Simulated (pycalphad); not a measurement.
An equivalent pycalphad script:

```python
from pycalphad import Database, equilibrium, calculate, variables as v
import numpy as np
db = Database('COST507.tdb')
comps = ['TI', 'SI', 'FE', 'VA']
phases = ['BCC_B2', 'DIAMOND_A4', 'FCC_A1', 'FE2SI', 'FE5SI3', 'FESI', 'FESI2_H', 'FESI2_L', 'FETI', 'HCP_A3', 'LAVES_C14', 'LIQUID', 'SI2TI', 'SI3TI5', 'SI4TI5', 'SITI', 'SITI3']
eq = equilibrium(db, comps, phases, {v.X('SI'): 0.0551, v.X('FE'): 0.0889, v.T: np.arange(2250, 499, -75), v.P: 101325, v.N: 1}, output=['HM', 'SM'])
```

CALPHAD calculation (pycalphad, COST 507 light-alloy database (1999)), 1 atm. The data set is of 1999 and partly superseded. The system is extrapolated from its subsystems; higher-order compounds may be missing. Amounts are mole fractions of atoms. Kinetics are ignored, which matters at the lower temperatures.

Results at three of the temperatures:

```
T = 2100.00 K, P = 101325 Pa, N = 1 mol of atoms
G = -156071 J/mol, H = 63486 J/mol, S = 104.55 J/(mol K)  (SER reference)
chemical potentials (J/mol): Ti -139566, Si -315812, Fe -215993
phase             fraction      x(Ti)      x(Si)      x(Fe)
LIQUID              1.0000     0.8560     0.0551     0.0889
```

```
T = 1950.00 K, P = 101325 Pa, N = 1 mol of atoms
G = -140637 J/mol, H = 56704 J/mol, S = 101.20 J/(mol K)  (SER reference)
chemical potentials (J/mol): Ti -124369, Si -300626, Fe -198116
phase             fraction      x(Ti)      x(Si)      x(Fe)
LIQUID              1.0000     0.8560     0.0551     0.0889
```

```
T = 1200.00 K, P = 101325 Pa, N = 1 mol of atoms
G = -73851 J/mol, H = 16670 J/mol, S = 75.43 J/(mol K)  (SER reference)
chemical potentials (J/mol): Ti -60272, Si -231187, Fe -107085
phase             fraction      x(Ti)      x(Si)      x(Fe)
BCC_A2              0.8567     0.8737     0.0225     0.1038
SITI3               0.1433     0.7500     0.2500       none
```

Changes of the phase set, refined by bisection:

```
T (K)            phases above           phases below
------  ---------------------  ---------------------
1636.3                 liquid           bcc + liquid
1485.5           bcc + liquid  bcc + liquid + SI3TI5
1448.3  bcc + liquid + SI3TI5           bcc + SI3TI5
1228.1           bcc + SI3TI5   bcc + SI3TI5 + SITI3
1215.1   bcc + SI3TI5 + SITI3            bcc + SITI3
874.6             bcc + SITI3      bcc + hcp + SITI3
847.7       bcc + hcp + SITI3     FETI + hcp + SITI3
```

Database names, with the compositions (at.%) that they take in these runs: SI3TI5: Ti 63 Si 36; SITI3: Ti 75 Si 25; FETI: Ti 50 Fe 50. BCC_A2 is bcc. An entry "none" or "no" means that the model of the phase leaves that element out.
